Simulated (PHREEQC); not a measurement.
**Hard or scaling water (model solution)**

A solution holds 0.255 mol/kgw MgCl2, 0.00082 mol/kgw Na2SO4 and 0.00077 mol/kgw KCl, at 25 °C. It is in equilibrium with CO2 at log p = -3.4 (atm). Otherwise closed; pH follows from the charge balance.

Computed with PHREEQC (Pitzer model, pitzer.dat).

Give the saturation index SI = log(IAP/K) of Hexahydrite (MgSO4:6H2O), Epsomite (MgSO4:7H2O), Halite (NaCl), Kieserite (MgSO4:H2O), before anything precipitates. Which could form?

Hexahydrite -3.91; Epsomite -3.63; Halite -4.99; Kieserite -5.18. All of them are undersaturated. (pH 5.50.)

A positive SI says that a solid can form, not how fast.
